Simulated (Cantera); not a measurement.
A freely propagating, adiabatic, planar premixed flame of 11.2 % CH₄, 18.7 % O₂, 70.1 % N₂, equivalence ratio 1.2, unburnt at 498 K and 405 Torr; mixture-averaged transport, grid criteria slope 0.08 and curve 0.16, no radiation.

Computed with Cantera and GRI-Mech 3.0 (53 species, 325 reactions). Burning velocities carry a grid error of a few per cent, more on coarse grids.

x: mole fraction of selected species; z is measured from the peak of heat release.

```csv
z (mm),T (K),u (m/s),x CH₄,x O₂,x H₂,x H₂O₂,x CH₂CO,x CO
-1.83,498,0.989,0.112,0.187,0.00135,<1e-8,<1e-8,2.19e-6
-1.22,500,0.995,0.111,0.186,[?],[?],<1e-8,[?]
-0.914,507,1.01,0.110,0.185,0.00817,5.34e-7,5.68e-8,0.000184
-0.610,577,1.16,0.105,0.179,0.0165,3.77e-6,1.43e-6,0.00195
-0.305,1019,2.10,0.0734,0.143,0.0304,7.79e-6,4.36e-5,0.0185
-0.152,1441,3.01,0.0399,0.0991,0.0373,4.69e-6,0.000144,0.0403
0,[?],3.83,[?],[?],0.0392,[?],0.000149,0.0627
0.152,1978,4.18,0.00106,0.0220,0.0345,2.28e-7,3.07e-5,0.0673
0.305,2018,4.26,5.96e-5,0.0112,0.0309,1.12e-7,2.05e-6,0.0613
0.610,2044,4.29,1.64e-7,0.00642,0.0301,9.69e-8,<1e-8,0.0531
1.22,2073,4.34,<1e-8,0.00508,0.0304,8.27e-8,<1e-8,0.0494
2.44,2111,4.40,<1e-8,0.00405,0.0298,6.69e-8,<1e-8,0.0486
4.88,2157,4.49,<1e-8,0.00285,0.0288,4.99e-8,<1e-8,0.0481
```

Problem. Complete the blanks.

Solution. 
- -1.22, x H₂: 0.00432
- -1.22, x H₂O₂: 1.00e-7
- -1.22, x CO: 3.29e-5
- 0, T (K): 1813
- 0, x CH₄: 0.0104
- 0, x O₂: 0.0507
- 0, x H₂O₂: 1.15e-6
